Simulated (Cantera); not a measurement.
Input: 1 mol Si, 4.3 mol N2O, 610 mol H2.

Cantera equilibrium calculation (NASA polynomials, part measured and part estimated; ideal gas, pure solids and liquids). Candidate condensed phases: H2O, Si, SiO2, Si2N2O, Si3N4; 35 gas species. The tables hold silica as quartz up to 1696 K and as liquid above; real silica turns to tridymite and cristobalite and melts near 1996 K. Equilibrium is a limit: real reactors are often held back by kinetics, nucleation or transport.

Question: What condenses at these points (T in K, P in Pa): (950, 4600); (1400, 1.5); (1475, 22); (950, 68000); (1550, 1.5)?

Answer: 
```csv
T (K),P in Pa,condensed phases,Si condensed (%)
950,4600,SiO2,100.0
1400,1.5,SiO2,35.2
1475,22,SiO2,50.2
950,68000,SiO2,100.0
1550,1.5,gas only,0.0
```
